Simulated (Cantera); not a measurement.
## Reactions in the system H-Nb-O

Source: NASA polynomial tables (part measured, part estimated), evaluated in Cantera. Values are per mole of reaction as written; species without (g) are pure solids or liquids, kept so even where they would boil at 1 bar.

NbO2(g) + 2 H2O(g) = Nb + 4 OH(g)

| T (K) | ΔH° (kJ) | ΔS° (J/K) | ΔG° (kJ) | log10 K | condensed phases |
|---|---|---|---|---|---|
| 300 | 841.1 | 121.0 | 804.8 | -140.12 | Nb(s) |
| 2773 | 903.8 | 169.3 | 434.2 | -8.18 | Nb(l) |
| 2798 | 904.0 | 169.4 | 430.0 | -8.03 | Nb(l) |
| 2823 | 904.3 | 169.5 | 425.8 | -7.88 | Nb(l) |
| 2848 | 904.5 | 169.6 | 421.5 | -7.73 | Nb(l) |
| 2873 | 904.8 | 169.7 | 417.3 | -7.59 | Nb(l) |
| 2898 | 905.0 | 169.8 | 413.0 | -7.44 | Nb(l) |
| 2923 | 905.3 | 169.9 | 408.8 | -7.31 | Nb(l) |
| 2948 | 905.5 | 169.9 | 404.6 | -7.17 | Nb(l) |

2 Nb2O5 + 2 H(g) = 4 NbO2(g) + H2O2(g)

```csv
T (K),ΔH° (kJ),ΔS° (J/K),ΔG° (kJ),log10 K,condensed phases
300,2426.6,821.5,2180.2,-379.60,Nb2O5(s)
2773,1846.0,426.0,664.7,-12.52,Nb2O5(l)
2798,1840.6,424.1,654.0,-12.21,Nb2O5(l)
2823,1835.2,422.2,643.5,-11.91,Nb2O5(l)
2848,1829.8,420.2,632.9,-11.61,Nb2O5(l)
2873,1824.4,418.4,622.4,-11.32,Nb2O5(l)
2898,1819.0,416.5,612.0,-11.03,Nb2O5(l)
2923,1813.6,414.6,601.6,-10.75,Nb2O5(l)
2948,1808.2,412.8,591.3,-10.48,Nb2O5(l)
```
